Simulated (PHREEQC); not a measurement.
## Copper plating or etch bath

A solution holds 0.1 mol/kgw Cu(BF4)2, 0.0043 mol/kgw ZnSO4 and 0.072 mol/kgw Na2SO4, at 25 °C. Closed to the air; pH follows from the charge balance.

Computed with PHREEQC (ion-association model, wateq4f.dat).

### Question
Give the saturation index SI = log(IAP/K) of Mirabilite (Na2SO4:10H2O), Tenorite (CuO), Goslarite (ZnSO4:7H2O), Antlerite (Cu3(OH)4SO4), CuF2:2H2O (CuF2:2H2O), Cu(OH)2 (Cu(OH)2), before anything precipitates. Which could form?

### Answer
Mirabilite -3.01; Tenorite -3.97; Goslarite -3.29; Antlerite -4.80; CuF2:2H2O -2.28; Cu(OH)2 -4.99. All of them are undersaturated. (pH 2.69.)

Real BF4- forms and hydrolyses slowly; the run takes it at equilibrium.
